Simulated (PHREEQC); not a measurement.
PHREEQC input (ion-association model, wateq4f.dat):

```
SOLUTION 1
  temp 75
  units mmol/kgw
  pH 7 charge
  N(5) 117
  Ag 21.1
  Zn 48
  F 3.1
END
```

Output (species under 1e-12 mol/kgw left out):

```
Initial solution 1.

-----------------------------Solution composition------------------------------

	Elements           Molality       Moles

	Ag                2.110e-02   2.110e-02
	F                 3.100e-03   3.100e-03
	N(5)              1.170e-01   1.170e-01
	Zn                4.800e-02   4.800e-02

----------------------------Description of solution----------------------------

                                       pH  =   3.076      Charge balance
                                       pe  =   4.000
                        Activity of water  =   0.997
                 Ionic strength (mol/kgw)  =   1.650e-01
                       Mass of water (kg)  =   1.000e+00
                 Total alkalinity (eq/kg)  =  -3.000e-03
                       Temperature (°C)  =  75.00
                  Electrical balance (eq)  =   1.494e-16
 Percent error, 100*(Cat-|An|)/(Cat+|An|)  =   0.00
                               Iterations  =   9
                                  Total H  = 1.110154e+02
                                  Total O  = 5.585722e+01

----------------------------Distribution of species----------------------------

                                               Log       Log       Log    mole V
   Species          Molality    Activity  Molality  Activity     Gamma  cm³/mol

   H+              1.064e-03   8.401e-04    -2.973    -3.076    -0.103      0.00
   OH-             3.308e-10   2.315e-10    -9.480    -9.635    -0.155     (0)
   H2O             5.551e+01   9.968e-01     1.744    -0.001     0.000     18.48
Ag            2.110e-02
   Ag+             2.050e-02   1.502e-02    -1.688    -1.823    -0.135     (0)
   AgNO3           5.936e-04   6.166e-04    -3.226    -3.210     0.016     (0)
   AgF             9.940e-06   1.033e-05    -5.003    -4.986     0.016     (0)
   AgOH            1.715e-11   1.782e-11   -10.766   -10.749     0.016     (0)
F             3.100e-03
   HF              1.926e-03   2.001e-03    -2.715    -2.699     0.016     (0)
   F-              8.516e-04   5.960e-04    -3.070    -3.225    -0.155     (0)
   ZnF+            2.946e-04   2.158e-04    -3.531    -3.666    -0.135     (0)
   AgF             9.940e-06   1.033e-05    -5.003    -4.986     0.016     (0)
   HF2-            7.393e-06   5.174e-06    -5.131    -5.286    -0.155     (0)
   H2F2            1.415e-06   1.470e-06    -5.849    -5.833     0.016     (0)
N(5)          1.170e-01
   NO3-            1.164e-01   8.007e-02    -0.934    -1.097    -0.163     (0)
   AgNO3           5.936e-04   6.166e-04    -3.226    -3.210     0.016     (0)
Zn            4.800e-02
   Zn+2            4.770e-02   1.497e-02    -1.321    -1.825    -0.503     (0)
   ZnF+            2.946e-04   2.158e-04    -3.531    -3.666    -0.135     (0)
   ZnOH+           6.841e-07   5.012e-07    -6.165    -6.300    -0.135     (0)

------------------------------Saturation indices-------------------------------

  Phase               SI** log IAP   log K(348 K,   1 atm)

  Ag2O             -8.98      2.50   11.48  Ag2O
  AgF:4H2O         -6.05     -5.05    1.00  AgF:4H2O
  AgMetal           5.03     -5.82  -10.85  Ag
  H2(g)           -14.15    -17.49   -3.34  H2
  H2O(g)           -0.40     -0.00    0.40  H2O
  O2(g)           -40.49    -43.59   -3.10  O2
  Zincite(c)       -4.51      4.33    8.84  ZnO
  Zn(NO3)2:6H2O    -8.05     -4.03    4.02  Zn(NO3)2:6H2O
  Zn(OH)2-a        -8.13      4.32   12.45  Zn(OH)2
  Zn(OH)2-b        -7.43      4.32   11.75  Zn(OH)2
  Zn(OH)2-c        -7.88      4.32   12.20  Zn(OH)2
  Zn(OH)2-e        -7.18      4.32   11.50  Zn(OH)2
  Zn(OH)2-g        -7.39      4.32   11.71  Zn(OH)2
  ZnF2             -5.38     -8.27   -2.90  ZnF2
  ZnMetal         -31.71     -9.82   21.89  Zn
  ZnO(a)           -6.98      4.33   11.31  ZnO

**For a gas, SI = log10(fugacity). Fugacity = pressure * phi / 1 atm.
  For ideal gases, phi = 1.
```

No solid was allowed to form. Constants without temperature data keep their 25 °C values here. Rows of some solids may be left out of the saturation table. The pe isn't typed and stays at its default of 4, so the indices of metals, sulfur and redox gases mean little. Solids whose constants lack an enthalpy keep their 25 °C log K in the table.
